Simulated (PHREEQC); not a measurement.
Part of a PHREEQC output (ion-association model, wateq4f.dat) (species under 1e-09 mol/kgw left out):

```
Initial solution 1.

-----------------------------Solution composition------------------------------

	Elements           Molality       Moles

	Br                2.800e-01   2.800e-01
	Cd                1.400e-01   1.400e-01

----------------------------Description of solution----------------------------

                                       pH  =   6.128      Charge balance
                                       pe  =   4.000
                        Activity of water  =   0.996
                 Ionic strength (mol/kgw)  =   1.361e-01
                       Mass of water (kg)  =   1.000e+00
                 Total alkalinity (eq/kg)  =  -1.440e-16
                       Temperature (°C)  =  25.00
                  Electrical balance (eq)  =  -3.472e-14
 Percent error, 100*(Cat-|An|)/(Cat+|An|)  =  -0.00
                               Iterations  =   7
                                  Total H  = 1.110124e+02
                                  Total O  = 5.550622e+01

----------------------------Distribution of species----------------------------

                                               Log       Log       Log    mole V
   Species          Molality    Activity  Molality  Activity     Gamma  cm³/mol

   H+              9.172e-07   7.455e-07    -6.038    -6.128    -0.090      0.00
   OH-             1.812e-08   1.337e-08    -7.742    -7.874    -0.132     (0)
   H2O             5.551e+01   9.956e-01     1.744    -0.002     0.000     18.07
Br            2.800e-01
   Br-             1.212e-01   9.268e-02    -0.916    -1.033    -0.117     (0)
   CdBr+           9.138e-02   6.986e-02    -1.039    -1.156    -0.117     (0)
   CdBr2           3.370e-02   3.477e-02    -1.472    -1.459     0.014     (0)
Cd            1.400e-01
   CdBr+           9.138e-02   6.986e-02    -1.039    -1.156    -0.117     (0)
   CdBr2           3.370e-02   3.477e-02    -1.472    -1.459     0.014     (0)
   Cd+2            1.492e-02   5.096e-03    -1.826    -2.293    -0.467     (0)
   CdOH+           7.405e-07   5.661e-07    -6.130    -6.247    -0.117     (0)
   Cd2OH+3         1.584e-07   1.413e-08    -6.800    -7.850    -1.050     (0)

------------------------------Saturation indices-------------------------------

  Phase               SI** log IAP   log K(298 K,   1 atm)

  Cd(gamma)       -23.88    -10.29   13.59  Cd
  Cd(OH)2          -3.69      9.96   13.65  Cd(OH)2
  Cd(OH)2(a)       -3.77      9.96   13.73  Cd(OH)2
  CdBr2:4H2O       -1.95     -4.37   -2.42  CdBr2:4H2O
  CdMetal         -23.78    -10.29   13.49  Cd
  H2(g)           -20.26    -23.41   -3.15  H2
  H2O(g)           -1.51     -0.00    1.51  H2O
  Monteponite      -3.81      9.96   13.77  CdO
  O2(g)           -42.68    -45.57   -2.89  O2

**For a gas, SI = log10(fugacity). Fugacity = pressure * phi / 1 atm.
  For ideal gases, phi = 1.
```

Question: What share of the Br does its main species hold, and what mean charge does dissolved Br carry?

Answer: Br- holds 43 % of the Br; over all its species the charge per Br is -0.11.

No solid was allowed to form. Rows of some solids may be left out of the saturation table. The pe isn't typed and stays at its default of 4, so the indices of metals, sulfur and redox gases mean little.
